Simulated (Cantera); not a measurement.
Standard-state values (1 bar) from the NASA 1993 polynomials, evaluated with Cantera. Values are per mole of reaction as written; species without (g) are pure solids or liquids, kept so even where they would boil at 1 bar.

**Question.** Between 300 and 538 K, where is each reaction favourable under standard conditions?
- TiCl₄(g) ⇌ 2 Cl(g) + TiCl₂
- 5 C₂H₄(g) + 6 TiCl₄ ⇌ 6 TiCl₂ + 2 C₃H₈(g) + 4 CHCl₃(g)

**Answer.** 
- TiCl₄(g) ⇌ 2 Cl(g) + TiCl₂: ΔG° is 471 kJ at 300 K and 455 kJ at 538 K; it stays positive (K < 1). ΔH° is 495 kJ and ΔS° 73 J/K at 538 K.
- 5 C₂H₄(g) + 6 TiCl₄ ⇌ 6 TiCl₂ + 2 C₃H₈(g) + 4 CHCl₃(g): ΔG° is 958 kJ at 300 K and 1062 kJ at 538 K; it stays positive (K < 1). ΔH° is 797 kJ and ΔS° -492 J/K at 538 K.
